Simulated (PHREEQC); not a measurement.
PHREEQC input (ion-association model, wateq4f.dat):

```
SOLUTION_MASTER_SPECIES
  An  An-  0  An  62.0  # stands for a non-complexing anion
SOLUTION_SPECIES
  An- = An-
    -log_k 0
    -gamma 3.0 0
  PO4-3 + 3H+ = H3PO4  # constants of phreeqc.dat
    -log_k 21.721
    -delta_h -10.1 kJ
PHASES
  Fix_H+
    H+ = H+
    -log_k 0
SOLUTION 1
  temp 25
  units mmol/kgw
  pH 7 charge
  Cl 0.00098
  Cu(2) 0.00049
  P 0.011
  Na 1.011
  An 1
END
SELECTED_OUTPUT 1
  -reset false
  -pH true
  -pe true
  -ionic_strength true
  -water true
  -totals Cl Cu Na P Cu(1) Cu(2)
  -molalities Hfo_wOH Hfo_wOH2+ Hfo_wO- Hfo_sOH Hfo_sOH2+ Hfo_sO- Hfo_wH2PO4 Hfo_wHPO4- Hfo_wPO4-2 Hfo_sOCu+
    Hfo_wOCu+
  -saturation_indices Tenorite Atacamite Cu3(PO4)2:3H2O Halite
USER_PUNCH 1
  -headings sigma psi
  10 PUNCH EDL("sigma", "Hfo"), EDL("psi", "Hfo")
PRINT
  -reset false
USE solution 1
SURFACE 1
  Hfo_wOH 5.8427e-05 600 0.026
  Hfo_sOH 1.46067e-06
EQUILIBRIUM_PHASES 1
  Fix_H+ -3 HAn 10
    -force_equality true
  O2(g) -0.68 10
END
# ... the last block is repeated for the other 12 points of pH, with NaOH or the acid as the point needs
```

Selected output (columns that matter, 13 of 13 rows; pH added in front):

```
pH	mu	Cu	Na	P	m_Hfo_wOH	m_Hfo_wOH2+	m_Hfo_wO-	m_Hfo_sOH	si_Tenorite	si_Atacamite	si_Cu3(PO4)2:3H2O	si_Halite	sigma	psi
3	0.0020753	4.8998e-07	0.001011	3.6752e-10	8.9886e-06	3.8391e-05	4.8213e-08	2.7683e-07	-8.0151	-17.161	-30.198	-10.63	0.18052	0.21648
3.5	0.0013511	4.8981e-07	0.001011	2.6102e-10	1.6127e-05	3.1109e-05	1.9152e-07	4.9662e-07	-6.9999	-15.627	-28.366	-10.622	0.12186	0.20732
4	0.0011225	4.8845e-07	0.001011	3.5146e-10	2.1303e-05	2.572e-05	4.0422e-07	6.555e-07	-5.9954	-14.116	-26.065	-10.619	0.078932	0.18978
4.5	0.0010492	4.77e-07	0.001011	6.5686e-10	2.4662e-05	2.2134e-05	6.2951e-07	7.5378e-07	-5.0037	-12.632	-23.539	-10.618	0.04973	0.16782
5	0.001025	3.9706e-07	0.001011	1.4822e-09	2.6797e-05	1.9786e-05	8.3139e-07	7.8085e-07	-4.0831	-11.291	-21.072	-10.617	0.030403	0.14326
5.5	0.0010162	1.6884e-07	0.001011	3.7832e-09	2.8156e-05	1.8224e-05	9.9659e-07	7.095e-07	-3.4558	-10.536	-19.387	-10.617	0.01806	0.11707
6	0.001013	2.8365e-08	0.001011	1.0825e-08	2.8983e-05	1.7255e-05	1.1152e-06	6.6319e-07	-3.24	-10.604	-18.866	-10.617	0.010358	0.089634
6.5	0.0010118	3.6949e-09	0.001011	3.5585e-08	2.9498e-05	1.6679e-05	1.1952e-06	6.6299e-07	-3.1962	-11.017	-18.815	-10.617	0.0055967	0.061382
7	0.0010114	9.1919e-10	0.001011	1.4336e-07	2.9971e-05	1.6241e-05	1.267e-06	6.7086e-07	-3.1808	-11.486	-18.843	-10.617	0.0025552	0.032896
7.5	0.0010115	6.4967e-10	0.001011	6.9534e-07	3.1085e-05	1.5518e-05	1.4265e-06	6.8821e-07	-3.1569	-11.938	-18.95	-10.617	0.0003947	0.0054251
8	0.0010133	7.2719e-10	0.001011	2.7448e-06	3.4552e-05	1.3499e-05	2.0259e-06	7.3576e-07	-3.0828	-12.29	-19.326	-10.617	-0.0013241	-0.017856
8.5	0.0010228	1.0121e-09	0.001017	6.2993e-06	3.9904e-05	1.0116e-05	3.6061e-06	7.9736e-07	-2.9356	-12.496	-20.085	-10.615	-0.0028787	-0.036321
9	0.0010398	1.457e-09	0.0010309	9.4327e-06	4.3513e-05	7.3073e-06	5.9357e-06	8.2504e-07	-2.7767	-12.678	-21.232	-10.609	-0.0049066	-0.055319
```

H3PO4, which wateq4f.dat lacks, is added to it with the constant of phreeqc.dat. The database has no phosphate complexes of Cu. The database's constant for dissolved Cu(OH)2 is higher than later reviews accept. The oxide is taken as insoluble; below pH 4 it would dissolve.
